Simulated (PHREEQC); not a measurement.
Part of a PHREEQC output (ion-association model, phreeqc.dat) (species under 1e-09 mol/kgw left out):

```
Initial solution 1.

-----------------------------Solution composition------------------------------

	Elements           Molality       Moles

	Ca                9.400e-05   9.400e-05
	N(-3)             5.603e-01   5.603e-01
	P                 1.300e-04   1.300e-04
	S(6)              2.800e-01   2.800e-01

----------------------------Description of solution----------------------------

                                       pH  =   5.394      Charge balance
                                       pe  =   4.000
    Specific Conductance (µS/cm,  65°C)  = 69527
                        Density (g/cm³)  =   1.00040
                               Volume (L)  =   1.03661
                        Activity of water  =   0.988
                 Ionic strength (mol/kgw)  =   6.023e-01
                       Mass of water (kg)  =   1.000e+00
                 Total alkalinity (eq/kg)  =   3.180e-04
                       Temperature (°C)  =  65.00
                  Electrical balance (eq)  =  -2.019e-13
 Percent error, 100*(Cat-|An|)/(Cat+|An|)  =  -0.00
                               Iterations  =   8
                                  Total H  = 1.132534e+02
                                  Total O  = 5.662674e+01

----------------------------Distribution of species----------------------------

                                               Log       Log       Log    mole V
   Species          Molality    Activity  Molality  Activity     Gamma  cm³/mol

   H+              5.423e-06   4.038e-06    -5.266    -5.394    -0.128      0.00
   OH-             5.151e-08   3.074e-08    -7.288    -7.512    -0.224     -2.40
   H2O             5.551e+01   9.877e-01     1.744    -0.005     0.000     18.37
Ca            9.400e-05
   CaSO4           5.224e-05   6.001e-05    -4.282    -4.222     0.060      8.45
   Ca+2            4.168e-05   9.438e-06    -4.380    -5.025    -0.645    -16.54
   CaH2PO4+        5.783e-08   3.838e-08    -7.238    -7.416    -0.178     (0)
   CaHPO4          1.315e-08   1.511e-08    -7.881    -7.821     0.060     (0)
   CaHSO4+         4.563e-09   3.295e-09    -8.341    -8.482    -0.141     (0)
N(-3)         5.603e-01
   NH4+            4.411e-01   2.427e-01    -0.355    -0.615    -0.259     18.74
   NH4SO4-         1.188e-01   8.581e-02    -0.925    -1.066    -0.141     44.33
   NH3             3.553e-04   4.081e-04    -3.449    -3.389     0.060     24.73
P             1.300e-04
   H2PO4-          1.215e-04   8.062e-05    -3.915    -4.094    -0.178     34.08
   HPO4-2          8.387e-06   1.511e-06    -5.076    -5.821    -0.744      8.36
   H3PO4           6.353e-08   7.298e-08    -7.197    -7.137     0.060     48.79
   CaH2PO4+        5.783e-08   3.838e-08    -7.238    -7.416    -0.178     (0)
   CaHPO4          1.315e-08   1.511e-08    -7.881    -7.821     0.060     (0)
S(6)          2.800e-01
   SO4-2           1.611e-01   2.745e-02    -0.793    -1.562    -0.769     19.96
   NH4SO4-         1.188e-01   8.581e-02    -0.925    -1.066    -0.141     44.33
   CaSO4           5.224e-05   6.001e-05    -4.282    -4.222     0.060      8.45
   HSO4-           4.021e-05   2.903e-05    -4.396    -4.537    -0.141     42.32
   CaHSO4+         4.563e-09   3.295e-09    -8.341    -8.482    -0.141     (0)

------------------------------Saturation indices-------------------------------

  Phase               SI** log IAP   log K(338 K,   1 atm)

  Gypsum           -1.92     -6.60   -4.67  CaSO4:2H2O
  H2(g)           -18.95    -22.09   -3.14  H2
  H2O(g)           -0.62     -0.01    0.61  H2O
  Hydroxyapatite  -14.46    -21.02   -6.56  Ca5(PO4)3OH
  NH3(g)           -4.47     -3.39    1.08  NH3
  O2(g)           -33.75    -36.83   -3.08  O2

**For a gas, SI = log10(fugacity). Fugacity = pressure * phi / 1 atm.
  For ideal gases, phi = 1.
```

Problem. What share of the Ca does its main species hold, and what mean charge does dissolved Ca carry?

Solution. CaSO4 holds 56 % of the Ca; over all its species the charge per Ca is 0.89.

Precipitation was switched off in this run. Away from 25 °C the constants follow the database's enthalpies or fits; those with neither stay at their 25 °C values. Rows of some solids may be left out of the saturation table. The pe isn't typed and stays at its default of 4, so the indices of metals, sulfur and redox gases mean little. The printed conductance leaves out ions that have no diffusion coefficient in the database. Solids whose constants lack an enthalpy keep their 25 °C log K in the table.
